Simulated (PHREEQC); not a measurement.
Predominance of Al at 10 °C: total Al 4e-08 mol/kgw, in an inert sodium salt; pH is set by adding NaOH or an inert acid, and the ionic strength runs from 0.0010 to 0.48 mol/kgw over the map. No CO2 enters from the air. The second axis is log10 of total S(6) in mol/kgw; Al is present as Al, under 0.21 atm of O2. Solids allowed: Gibbsite, Basaluminite. Others were left out.  Each point names the form that holds most of the Al.

All values are PHREEQC results (ion-association model, wateq4f.dat), not measurements.

```
log total S(6) | pH from 4 to 13 in steps of 0.56
  -0.9 | D  D  D  D  D  B  B  A  A  A  A  A  A  A  A  A  A
  -1.4 | D  D  D  D  B  B  B  A  A  A  A  A  A  A  A  A  A
  -1.9 | D  D  D  D  B  B  B  A  A  A  A  A  A  A  A  A  A
  -2.4 | D  D  D  D  B  B  B  A  A  A  A  A  A  A  A  A  A
  -2.9 | D  D  D  D  B  B  B  A  A  A  A  A  A  A  A  A  A
  -3.4 | C  C  C  E  B  B  B  A  A  A  A  A  A  A  A  A  A
  -3.9 | C  C  C  E  B  B  B  A  A  A  A  A  A  A  A  A  A
  -4.4 | C  C  C  E  B  B  B  A  A  A  A  A  A  A  A  A  A
  -4.9 | C  C  C  E  B  B  B  A  A  A  A  A  A  A  A  A  A
  -5.4 | C  C  C  E  B  B  B  A  A  A  A  A  A  A  A  A  A
  -5.9 | C  C  C  E  B  B  B  A  A  A  A  A  A  A  A  A  A
  -6.4 | C  C  C  E  B  B  B  A  A  A  A  A  A  A  A  A  A
  -6.9 | C  C  C  E  B  B  B  A  A  A  A  A  A  A  A  A  A
```

Key: A = Al(OH)4-, B = Gibbsite (solid), C = Al+3, D = AlSO4+, E = AlOH+2.

Phases and species missing from the database can't appear, and slow reactions may keep a real system off this map. Away from 25 °C the constants follow the database's enthalpies or fits; those with neither stay at their 25 °C values.
